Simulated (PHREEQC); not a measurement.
A solution holds 0.0015 mol Fe2(SO4)3 per kg of water, at 25 °C. Closed to the air; pH follows from the charge balance.

The numbers come from PHREEQC with the ion-association model, wateq4f.dat.

Give the saturation index SI = log(IAP/K) of Goethite (FeOOH), Hematite (Fe2O3), Fe(OH)3(a) (Fe(OH)3), before anything precipitates. Which could form?

Goethite +5.92; Hematite +13.85; Fe(OH)3(a) +0.03. Supersaturated: Goethite, Hematite, Fe(OH)3(a). (pH 3.00.)
